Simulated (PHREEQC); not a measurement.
Part of a PHREEQC output (ion-association model, wateq4f.dat) (species under 1e-09 mol/kgw left out):

```
Initial solution 1.

-----------------------------Solution composition------------------------------

	Elements           Molality       Moles

	C(4)              7.400e-03   7.400e-03
	Cu(2)             3.400e-02   3.400e-02
	K                 1.480e-02   1.480e-02
	S(6)              3.400e-02   3.400e-02

----------------------------Description of solution----------------------------

                                       pH  =   6.051      Charge balance
                                       pe  =   4.000
                        Activity of water  =   0.999
                 Ionic strength (mol/kgw)  =   8.939e-02
                       Mass of water (kg)  =   1.000e+00
                 Total alkalinity (eq/kg)  =   1.480e-02
                       Total CO2 (mol/kg)  =   7.400e-03
                       Temperature (°C)  =  25.00
                  Electrical balance (eq)  =   1.114e-11
 Percent error, 100*(Cat-|An|)/(Cat+|An|)  =   0.00
                               Iterations  =   8
                                  Total H  = 1.110246e+02
                                  Total O  = 5.567049e+01

----------------------------Distribution of species----------------------------

                                               Log       Log       Log    mole V
   Species          Molality    Activity  Molality  Activity     Gamma  cm³/mol

   H+              1.071e-06   8.893e-07    -5.970    -6.051    -0.081      0.00
   OH-             1.460e-08   1.124e-08    -7.836    -7.949    -0.113     (0)
   H2O             5.551e+01   9.988e-01     1.744    -0.001     0.000     18.07
C(4)          7.400e-03
   CuHCO3+         3.056e-03   2.407e-03    -2.515    -2.619    -0.104     (0)
   CO2             1.834e-03   1.872e-03    -2.737    -2.728     0.009     (0)
   CuCO3           1.332e-03   1.360e-03    -2.875    -2.866     0.009     (0)
   HCO3-           1.177e-03   9.354e-04    -2.929    -3.029    -0.100     (0)
   Cu(CO3)2-2      2.195e-07   8.446e-08    -6.659    -7.073    -0.415     (0)
   CO3-2           1.235e-07   4.933e-08    -6.908    -7.307    -0.399     (0)
Cu(2)         3.400e-02
   Cu+2            1.242e-02   5.134e-03    -1.906    -2.290    -0.384     (0)
   CuSO4           9.416e-03   9.612e-03    -2.026    -2.017     0.009     (0)
   Cu2(OH)2+2      3.782e-03   1.455e-03    -2.422    -2.837    -0.415     (0)
   CuHCO3+         3.056e-03   2.407e-03    -2.515    -2.619    -0.104     (0)
   CuCO3           1.332e-03   1.360e-03    -2.875    -2.866     0.009     (0)
   Cu(OH)2         1.326e-04   1.353e-04    -3.878    -3.869     0.009     (0)
   CuOH+           7.420e-05   5.766e-05    -4.130    -4.239    -0.109     (0)
   Cu(CO3)2-2      2.195e-07   8.446e-08    -6.659    -7.073    -0.415     (0)
K             1.480e-02
   K+              1.393e-02   1.076e-02    -1.856    -1.968    -0.112     (0)
   KSO4-           8.718e-04   6.931e-04    -3.060    -3.159    -0.100     (0)
S(6)          3.400e-02
   SO4-2           2.371e-02   9.169e-03    -1.625    -2.038    -0.413     (0)
   CuSO4           9.416e-03   9.612e-03    -2.026    -2.017     0.009     (0)
   KSO4-           8.718e-04   6.931e-04    -3.060    -3.159    -0.100     (0)
   HSO4-           1.011e-06   7.927e-07    -5.995    -6.101    -0.106     (0)

------------------------------Saturation indices-------------------------------

  Phase               SI** log IAP   log K(298 K,   1 atm)

  Antlerite         7.01     15.30    8.29  Cu3(OH)4SO4
  Azurite           7.53     11.28    3.75  Cu3(OH)2(CO3)2
  Brochantite       9.77     25.11   15.34  Cu4(OH)6SO4
  Chalcanthite     -1.69     -4.33   -2.64  CuSO4:5H2O
  CO2(g)           -1.26     -2.73   -1.47  CO2
  Cu(OH)2           1.17      9.81    8.64  Cu(OH)2
  CuCO3             0.03     -9.60   -9.63  CuCO3
  CuOCuSO4         -6.05      5.48   11.53  CuO:CuSO4
  CuSO4            -7.34     -4.33    3.01  CuSO4
  H2(g)           -20.10    -23.25   -3.15  H2
  H2O(g)           -1.51     -0.00    1.51  H2O
  Langite           8.32     25.11   16.79  Cu4(OH)6SO4:H2O
  Malachite         5.39     10.54    5.15  Cu2(OH)2CO3
  O2(g)           -42.98    -45.88   -2.89  O2
  Tenorite          2.19      9.81    7.62  CuO

**For a gas, SI = log10(fugacity). Fugacity = pressure * phi / 1 atm.
  For ideal gases, phi = 1.
```

Q: What share of the K does its main species hold, and what mean charge does dissolved K carry?

A: K+ holds 94 % of the K; over all its species the charge per K is 0.88.

No solid was allowed to form. Saturation is exceeded, for instance for Malachite, Brochantite; the values hold only as long as no solid forms. Rows of some solids may be left out of the saturation table. The pe isn't typed and stays at its default of 4, so the indices of metals, sulfur and redox gases mean little.
